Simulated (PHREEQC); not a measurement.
Part of a PHREEQC output (ion-association model, wateq4f.dat) (species under 1e-09 mol/kgw left out):

```
Initial solution 1.

-----------------------------Solution composition------------------------------

	Elements           Molality       Moles

	Ca                2.400e-03   2.400e-03
	S(6)              2.400e-03   2.400e-03

----------------------------Description of solution----------------------------

                                       pH  =   7.020      Charge balance
                                       pe  =   4.000
                        Activity of water  =   1.000
                 Ionic strength (mol/kgw)  =   8.049e-03
                       Mass of water (kg)  =   1.000e+00
                 Total alkalinity (eq/kg)  =   4.849e-19
                       Temperature (°C)  =  25.00
                  Electrical balance (eq)  =  -5.351e-15
 Percent error, 100*(Cat-|An|)/(Cat+|An|)  =  -0.00
                               Iterations  =   4
                                  Total H  = 1.110124e+02
                                  Total O  = 5.551582e+01

----------------------------Distribution of species----------------------------

                                               Log       Log       Log    mole V
   Species          Molality    Activity  Molality  Activity     Gamma  cm³/mol

   OH-             1.154e-07   1.049e-07    -6.938    -6.979    -0.041     (0)
   H+              1.037e-07   9.540e-08    -6.984    -7.020    -0.036      0.00
   H2O             5.551e+01   9.999e-01     1.744    -0.000     0.000     18.07
Ca            2.400e-03
   Ca+2            2.012e-03   1.398e-03    -2.696    -2.855    -0.158     (0)
   CaSO4           3.877e-04   3.884e-04    -3.411    -3.411     0.001     (0)
   CaOH+           2.659e-09   2.432e-09    -8.575    -8.614    -0.039     (0)
S(6)          2.400e-03
   SO4-2           2.012e-03   1.393e-03    -2.696    -2.856    -0.160     (0)
   CaSO4           3.877e-04   3.884e-04    -3.411    -3.411     0.001     (0)
   HSO4-           1.418e-08   1.292e-08    -7.848    -7.889    -0.040     (0)

------------------------------Saturation indices-------------------------------

  Phase               SI** log IAP   log K(298 K,   1 atm)

  Gypsum           -1.13     -5.71   -4.58  CaSO4:2H2O
  H2(g)           -22.04    -25.19   -3.15  H2
  H2O(g)           -1.51     -0.00    1.51  H2O
  O2(g)           -39.11    -42.00   -2.89  O2
  Portlandite     -11.61     11.19   22.80  Ca(OH)2

**For a gas, SI = log10(fugacity). Fugacity = pressure * phi / 1 atm.
  For ideal gases, phi = 1.
```

What share of the Ca does its main species hold, and what mean charge does dissolved Ca carry?

Ca+2 holds 84 % of the Ca; over all its species the charge per Ca is 1.68.

This is a speciation only: nothing precipitates in the calculation. Complexes and solids missing from the database can't appear. Rows of some solids may be left out of the saturation table. The pe isn't typed and stays at its default of 4, so the indices of metals, sulfur and redox gases mean little.
